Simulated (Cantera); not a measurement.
Cantera with NASA thermochemical tables; ideal gases at 1 bar, condensed phases pure. Values are per mole of reaction as written; species without (g) are pure solids or liquids, kept so even where they would boil at 1 bar.

2 Ti + 3 N₂O(g) ⇌ Ti₂O₃ + 6 N(g), with ΔH° = 1070.5 kJ and ΔS° = 276.2 J/K at 300 K.

### Question
How far is the shortcut ΔG° ≈ ΔH°(300 K) − T·ΔS°(300 K) from the full temperature-dependent value at 1848, 1998, 2148, 2298, 2448, 2598, 2748, 2898 K?

### Answer
| T (K) | shortcut (kJ) | full (kJ) | difference (kJ) | difference in log10 K | condensed phases |
|---|---|---|---|---|---|
| 1848 | 560.1 | 464.1 | 96.0 | -2.71 | Ti(β), Ti₂O₃(s) |
| 1998 | 518.7 | 410.9 | 107.8 | -2.82 | Ti(l), Ti₂O₃(s) |
| 2148 | 477.2 | 357.4 | 119.9 | -2.91 | Ti(l), Ti₂O₃(l) |
| 2298 | 435.8 | 298.1 | 137.7 | -3.13 | Ti(l), Ti₂O₃(l) |
| 2448 | 394.4 | 238.7 | 155.6 | -3.32 | Ti(l), Ti₂O₃(l) |
| 2598 | 352.9 | 179.4 | 173.5 | -3.49 | Ti(l), Ti₂O₃(l) |
| 2748 | 311.5 | 120.1 | 191.4 | -3.64 | Ti(l), Ti₂O₃(l) |
| 2898 | 270.1 | 60.7 | 209.3 | -3.77 | Ti(l), Ti₂O₃(l) |
The shortcut ignores heat capacities and the phase changes listed.
